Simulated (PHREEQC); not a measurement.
0.022 g of hydrous ferric oxide (600 m²/g; 0.2 weak and 0.005 strong sites per Fe, Dzombak-Morel constants, diffuse double layer) in 1 kg of water with 0.01 mol/kgw of an inert sodium salt and 0.15 mmol/kgw NaF and 0.011 mmol/kgw CuCl2, at 25 °C; the pH is set by adding NaOH or the inert anion's acid. Oxygen alone is held at its pressure in air (log pO2 = -0.68). No CO2 enters from the air. Nothing may precipitate in this run.

The series has 13 steps of pH, from 4 to 12.

Model: ion-association model, wateq4f.dat, run in PHREEQC.

Q: Near which pH is half of the Cu sorbed, and on which side is more sorbed?

A: Near pH 5.9, with more sorbed at higher pH.

Q: At which pH does the surface charge pass through zero?

A: Near pH 8.6.

Along this series the solution becomes supersaturated in solids that the run did not let form, among them Tenorite. The database's constant for dissolved Cu(OH)2 is higher than later reviews accept.
